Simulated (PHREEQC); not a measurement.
Part of a PHREEQC output (ion-association model, wateq4f.dat) (species under 1e-09 mol/kgw left out):

```
Initial solution 1.

-----------------------------Solution composition------------------------------

	Elements           Molality       Moles

	Cl                2.654e-01   2.654e-01
	Na                5.800e-04   5.800e-04
	Ni                1.300e-01   1.300e-01
	Zn                2.700e-03   2.700e-03

----------------------------Description of solution----------------------------

                                       pH  =   6.480      Charge balance
                                       pe  =   4.000
                        Activity of water  =   0.994
                 Ionic strength (mol/kgw)  =   3.496e-01
                       Mass of water (kg)  =   1.000e+00
                 Total alkalinity (eq/kg)  =   5.800e-04
                       Temperature (°C)  =  85.00
                  Electrical balance (eq)  =   4.685e-14
 Percent error, 100*(Cat-|An|)/(Cat+|An|)  =   0.00
                               Iterations  =   5
                                  Total H  = 1.110130e+02
                                  Total O  = 5.550680e+01

----------------------------Distribution of species----------------------------

                                               Log       Log       Log    mole V
   Species          Molality    Activity  Molality  Activity     Gamma  cm³/mol

   OH-             1.441e-06   9.078e-07    -5.841    -6.042    -0.201     (0)
   H+              4.386e-07   3.313e-07    -6.358    -6.480    -0.122      0.00
   H2O             5.551e+01   9.937e-01     1.744    -0.003     0.000     18.60
Cl            2.654e-01
   Cl-             2.386e-01   1.521e-01    -0.622    -0.818    -0.196     (0)
   NiCl+           1.447e-02   1.014e-02    -1.840    -1.994    -0.154     (0)
   NiCl2           5.169e-03   5.602e-03    -2.287    -2.252     0.035     (0)
   ZnCl+           1.389e-03   8.978e-04    -2.857    -3.047    -0.190     (0)
   ZnCl2           1.613e-04   1.748e-04    -3.792    -3.758     0.035     (0)
   ZnCl3-          6.229e-05   4.025e-05    -4.206    -4.395    -0.190     (0)
   ZnCl4-2         2.195e-05   4.558e-06    -4.659    -5.341    -0.683     (0)
   ZnOHCl          3.378e-06   3.661e-06    -5.471    -5.436     0.035     (0)
Na            5.800e-04
   Na+             5.800e-04   3.981e-04    -3.237    -3.400    -0.163     (0)
Ni            1.300e-01
   Ni+2            1.098e-01   2.655e-02    -0.959    -1.576    -0.617     (0)
   NiCl+           1.447e-02   1.014e-02    -1.840    -1.994    -0.154     (0)
   NiCl2           5.169e-03   5.602e-03    -2.287    -2.252     0.035     (0)
   NiOH+           5.253e-04   3.683e-04    -3.280    -3.434    -0.154     (0)
   Ni(OH)2         2.204e-08   2.388e-08    -7.657    -7.622     0.035     (0)
Zn            2.700e-03
   ZnCl+           1.389e-03   8.978e-04    -2.857    -3.047    -0.190     (0)
   Zn+2            1.011e-03   2.424e-04    -2.995    -3.616    -0.620     (0)
   ZnCl2           1.613e-04   1.748e-04    -3.792    -3.758     0.035     (0)
   ZnCl3-          6.229e-05   4.025e-05    -4.206    -4.395    -0.190     (0)
   ZnOH+           5.025e-05   3.523e-05    -4.299    -4.453    -0.154     (0)
   ZnCl4-2         2.195e-05   4.558e-06    -4.659    -5.341    -0.683     (0)
   ZnOHCl          3.378e-06   3.661e-06    -5.471    -5.436     0.035     (0)
   Zn(OH)2         2.532e-08   2.745e-08    -7.596    -7.562     0.035     (0)

------------------------------Saturation indices-------------------------------

  Phase               SI** log IAP   log K(358 K,   1 atm)

  Bunsenite         1.87     11.38    9.51  NiO
  H2(g)           -20.96    -24.33   -3.37  H2
  H2O(g)           -0.22     -0.00    0.22  H2O
  Halite           -5.91     -4.22    1.69  NaCl
  Ni(OH)2          -3.16     11.38   14.54  Ni(OH)2
  O2(g)           -24.50    -27.61   -3.11  O2
  Zincite(c)        0.89      9.34    8.46  ZnO
  Zn(OH)2-a        -3.11      9.34   12.45  Zn(OH)2
  Zn(OH)2-b        -2.41      9.34   11.75  Zn(OH)2
  Zn(OH)2-c        -2.86      9.34   12.20  Zn(OH)2
  Zn(OH)2-e        -2.16      9.34   11.50  Zn(OH)2
  Zn(OH)2-g        -2.37      9.34   11.71  Zn(OH)2
  Zn2(OH)3Cl       -3.82     11.38   15.20  Zn2(OH)3Cl
  Zn5(OH)8Cl2      -6.40     32.10   38.50  Zn5(OH)8Cl2
  ZnCl2           -10.13     -5.25    4.88  ZnCl2
  ZnMetal         -32.86    -11.62   21.24  Zn
  ZnO(a)           -1.97      9.34   11.31  ZnO

**For a gas, SI = log10(fugacity). Fugacity = pressure * phi / 1 atm.
  For ideal gases, phi = 1.
```

What share of the Ni does its main species hold, and what mean charge does dissolved Ni carry?

Ni+2 holds 84 % of the Ni; over all its species the charge per Ni is 1.81.

No solid was allowed to form. Examples of supersaturated solids here: Zincite(c) (slow to form). Others may be too. At this temperature some constants are extrapolated from 25 °C, and those without enthalpy data are left unchanged. Rows of some solids may be left out of the saturation table. The pe isn't typed and stays at its default of 4, so the indices of metals, sulfur and redox gases mean little. Solids whose constants lack an enthalpy keep their 25 °C log K in the table.
